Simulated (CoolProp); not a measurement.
The fluid at 293.15 K and 1.61 MPa flows at 0.097 m/s in a round tube of 100 mm bore and 0.25 µm roughness, fully developed (64/Re and Nu = 3.66 if laminar; Colebrook and Gnielinski if turbulent). The same conditions are run with several fluids, on thermodynamics alone (safety and materials aside).

Computed with CoolProp (reference Helmholtz-energy equation of state of each fluid (CF4 (R14): Platzer 1990; nitrogen: Span 2000; ethane: Bücker 2006; CHF3 (R23): Penoncello 2003; C2F6 (R116): Lemmon 2006)). The equations of Platzer and Polt are older, rougher fits.

```csv
fluid,Reynolds number,Darcy friction factor,pressure drop (Pa/m),heat-transfer coefficient (W/(m² K)),mass flow (kg/h)
CF4 (R14),?,?,0.0668,13.4,170
nitrogen,?,0.0308,0.0269,7.84,?
ethane,23100,0.0250,0.0272,14.5,?
CHF3 (R23),34900,?,0.0576,?,148
C2F6 (R116),?,0.0190,0.103,25.6,316
```

Problem. Fill in the missing entries.

Solution. 
- CF4 (R14), Reynolds number: 33600
- CF4 (R14), Darcy friction factor: 0.0229
- nitrogen, Reynolds number: 10100
- nitrogen, mass flow (kg/h): 50.9
- ethane, mass flow (kg/h): 63.4
- CHF3 (R23), Darcy friction factor: 0.0227
- CHF3 (R23), heat-transfer coefficient (W/(m² K)): 14.0
- C2F6 (R116), Reynolds number: 77300

Transport values come from each fluid's own correlations; those of CF4 (R14), C2F6 (R116) are estimates that may be off by 10 % or more.
